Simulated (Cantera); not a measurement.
Cantera with NASA thermochemical tables; ideal gases at 1 bar, condensed phases pure. Values are per mole of reaction as written; species without (g) are pure solids or liquids, kept so even where they would boil at 1 bar.

4 LiOH + O2(g) → 2 Li2O + 4 OH(g)

```json
[
 {"T (K)": "300", "ΔH° (kJ)": "?", "ΔS° (J/K)": "?", "ΔG° (kJ)": "?", "log10 K": "?", "condensed phases": "LiOH(s), Li2O(s)"},
 {"T (K)": "2273", "ΔH° (kJ)": "?", "ΔS° (J/K)": "?", "ΔG° (kJ)": "?", "log10 K": "?", "condensed phases": "LiOH(l), Li2O(l)"},
 {"T (K)": "2298", "ΔH° (kJ)": "820.3", "ΔS° (J/K)": "281.8", "ΔG° (kJ)": "172.7", "log10 K": "-3.92", "condensed phases": "LiOH(l), Li2O(l)"},
 {"T (K)": "2323", "ΔH° (kJ)": "?", "ΔS° (J/K)": "?", "ΔG° (kJ)": "?", "log10 K": "?", "condensed phases": "LiOH(l), Li2O(l)"},
 {"T (K)": "2348", "ΔH° (kJ)": "818.1", "ΔS° (J/K)": "280.9", "ΔG° (kJ)": "158.6", "log10 K": "-3.53", "condensed phases": "LiOH(l), Li2O(l)"},
 {"T (K)": "2373", "ΔH° (kJ)": "?", "ΔS° (J/K)": "?", "ΔG° (kJ)": "?", "log10 K": "?", "condensed phases": "LiOH(l), Li2O(l)"}
]
```

Question: Some entries are withheld; supply them.

Answer: 
- 300, ΔH° (kJ): 899.8
- 300, ΔS° (J/K): 433.9
- 300, ΔG° (kJ): 769.6
- 300, log10 K: -133.99
- 2273, ΔH° (kJ): 821.4
- 2273, ΔS° (J/K): 282.3
- 2273, ΔG° (kJ): 179.7
- 2273, log10 K: -4.13
- 2323, ΔH° (kJ): 819.2
- 2323, ΔS° (J/K): 281.4
- 2323, ΔG° (kJ): 165.6
- 2323, log10 K: -3.72
- 2373, ΔH° (kJ): 817.1
- 2373, ΔS° (J/K): 280.4
- 2373, ΔG° (kJ): 151.6
- 2373, log10 K: -3.34
